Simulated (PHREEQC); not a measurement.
Acid mine or pickling water: an equilibrium model

Synthetic water in mmol/kgw, 25 °C, pH 3.06, pe 9.5:

```tsv
constituent	mmol/kgw
Na	1.3
K	5.16
Ca	1.31
Mg	12.8
Cl	6.8
S(6)	17.1
Cd	0.0192
Fe(3)	0.161
Sr	0.364
Zn	0.115
```

Valence states are taken as typed.

Equilibrium calculation in PHREEQC: ion-association model, phreeqc.dat.

Give the saturation index SI = log(IAP/K) of Jarosite-K (KFe3(SO4)2(OH)6), Hematite (Fe2O3), Sylvite (KCl), Celestite (SrSO4), Goethite (FeOOH), before anything precipitates. Which could form?

Jarosite-K +3.22; Hematite +10.79; Sylvite -5.55; Celestite +0.44; Goethite +4.39. Supersaturated: Jarosite-K, Hematite, Celestite, Goethite. (pH 3.06.)
